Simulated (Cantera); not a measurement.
Cantera run:

```python
import numpy as np
import cantera as ct

gas_names = """
    NH3 H
""".split()
cond_names = """
    Cr(cr) Cr(L) CrN(s)
""".split()


# ... load() reads the species with a 1 bar reference pressure and builds the phases ...
species = {s.name: s for s in load("nasa_gas.yaml", gas_names) + load("nasa_condensed.yaml", cond_names)}
# Each term lists the table entries of one substance; the one whose range holds T is used.
reactions = {
    'NH3(g) + Cr = CrN + 3 H(g)':
        [(-1, ['NH3']), (-1, ['Cr(cr)', 'Cr(L)']), (1, ['CrN(s)']), (3, ['H'])],
}


def pick(names, T):
    return next(species[n] for n in names if species[n].thermo.min_temp <= T <= species[n].thermo.max_temp)


results = []
for label, terms in reactions.items():
    print(label)
    print("     T/K   dH/kJ  dS/(J/K)   dG/kJ   log10 K")
    for T in [300, 1575, 1625, 1675, 1725, 1775, 1825]:
        used = [(nu, pick(names, T)) for nu, names in terms]
        dH = sum(nu * s.thermo.h(T) for nu, s in used) / 1e6
        dS = sum(nu * s.thermo.s(T) for nu, s in used) / 1e3
        dG = dH - T * dS / 1e3
        logK = -dG * 1e6 / (ct.gas_constant * T * np.log(10))
        results.append((label, T, dH, dS, dG, logK, [s.name for _, s in used]))
        print(f"{T:8g} {dH:8.1f} {dS:8.1f} {dG:8.1f} {logK:8.2f}")
```

It prints:

```
NH3(g) + Cr = CrN + 3 H(g)
     T/K   dH/kJ  dS/(J/K)   dG/kJ   log10 K
     300    582.7    165.3    533.1   -92.83
    1575    620.4    223.6    268.2    -8.89
    1625    620.8    223.9    257.0    -8.26
    1675    621.2    224.1    245.8    -7.66
    1725    621.5    224.3    234.6    -7.10
    1775    621.7    224.4    223.3    -6.57
    1825    621.9    224.5    212.1    -6.07
```

Standard-state values (1 bar) from the NASA 1993 polynomials, evaluated with Cantera. Condensed species are held in their standard states even where they would react or evaporate.
